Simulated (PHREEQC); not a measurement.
Model water analysis in mg/kgw, 10 °C, pH 7.57: Na 6920; K 1000; Ca 22.6; Mg 114; Cl 10300; S(6) as SO4 1790; Alkalinity as HCO3 11.7; Sr 104; Br 11.2; B 16.4.

Valence states are taken as typed.

All values are PHREEQC results (Pitzer model, pitzer.dat), not measurements.

```tsv
quantity	before	after
HCO3- (mol/kgw)	0.000135	0.000324
CO2 (mol/kgw)	7.26e-6	1.75e-5
CO3-2 (mol/kgw)	6.66e-7	1.61e-6
MgCO3 (mol/kgw)	1.00e-7	2.41e-7
MgOH+ (mol/kgw)	1.91e-8	1.91e-8
HSO4- (mol/kgw)	7.09e-9	7.09e-9
SI of Celestite (SrSO4)	+0.49	+0.49
SI of Gypsum (CaSO4:2H2O)	-1.81	-1.81
```

Name the change that produced these shifts.
(A) Sr from 104 to 52 mg/kgw
(B) Alkalinity from 11.7 to 23.4 mg/kgw
(C) temperature from 10 to 30 °C at the same typed pH

B, Alkalinity from 11.7 to 23.4 mg/kgw

This is a speciation only: nothing precipitates in the calculation. Some of these states are supersaturated (in Celestite, for instance). Away from 25 °C the constants follow the database's enthalpies or fits; those with neither stay at their 25 °C values.
